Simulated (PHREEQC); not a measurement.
Part of a PHREEQC output (ion-association model, wateq4f.dat) (species under 1e-09 mol/kgw left out):

```
Initial solution 1.

-----------------------------Solution composition------------------------------

	Elements           Molality       Moles

	F                 2.910e-02   2.910e-02
	Na                2.400e-02   2.400e-02
	S(6)              2.300e-02   2.300e-02

----------------------------Description of solution----------------------------

                                       pH  =   2.058      Charge balance
                                       pe  =   4.000
                        Activity of water  =   0.999
                 Ionic strength (mol/kgw)  =   4.306e-02
                       Mass of water (kg)  =   1.000e+00
                 Total alkalinity (eq/kg)  =  -5.110e-02
                       Temperature (°C)  =  68.00
                  Electrical balance (eq)  =  -6.968e-13
 Percent error, 100*(Cat-|An|)/(Cat+|An|)  =  -0.00
                               Iterations  =   8
                                  Total H  = 1.110635e+02
                                  Total O  = 5.559822e+01

----------------------------Distribution of species----------------------------

                                               Log       Log       Log    mole V
   Species          Molality    Activity  Molality  Activity     Gamma  cm³/mol

   H+              1.029e-02   8.742e-03    -1.988    -2.058    -0.071      0.00
   H2O             5.551e+01   9.986e-01     1.744    -0.001     0.000     18.40
F             2.910e-02
   HF              2.698e-02   2.725e-02    -1.569    -1.565     0.004     (0)
   F-              1.117e-03   9.024e-04    -2.952    -3.045    -0.093     (0)
   H2F2            3.612e-04   3.648e-04    -3.442    -3.438     0.004     (0)
   HF2-            1.335e-04   1.078e-04    -3.875    -3.967    -0.093     (0)
   NaF             9.833e-06   9.931e-06    -5.007    -5.003     0.004     (0)
Na            2.400e-02
   Na+             2.336e-02   1.912e-02    -1.631    -1.718    -0.087     (0)
   NaSO4-          6.286e-04   5.183e-04    -3.202    -3.285    -0.084     (0)
   NaF             9.833e-06   9.931e-06    -5.007    -5.003     0.004     (0)
S(6)          2.300e-02
   HSO4-           1.297e-02   1.060e-02    -1.887    -1.975    -0.088     (0)
   SO4-2           9.402e-03   4.261e-03    -2.027    -2.370    -0.344     (0)
   NaSO4-          6.286e-04   5.183e-04    -3.202    -3.285    -0.084     (0)

------------------------------Saturation indices-------------------------------

  Phase               SI** log IAP   log K(341 K,   1 atm)

  H2(g)           -12.12    -15.43   -3.31  H2
  H2O(g)           -0.54     -0.00    0.54  H2O
  Mirabilite       -6.45     -5.81    0.64  Na2SO4:10H2O
  O2(g)           -46.31    -49.39   -3.08  O2
  Thenardite       -5.58     -5.81   -0.23  Na2SO4

**For a gas, SI = log10(fugacity). Fugacity = pressure * phi / 1 atm.
  For ideal gases, phi = 1.
```

**Question.** What share of the F does its main species hold, and what mean charge does dissolved F carry?

**Answer.** HF holds 93 % of the F; over all its species the charge per F is -0.04.

No solid was allowed to form. Away from 25 °C the constants follow the database's enthalpies or fits; those with neither stay at their 25 °C values. Rows of some solids may be left out of the saturation table. The pe isn't typed and stays at its default of 4, so the indices of metals, sulfur and redox gases mean little. Solids whose constants lack an enthalpy keep their 25 °C log K in the table.
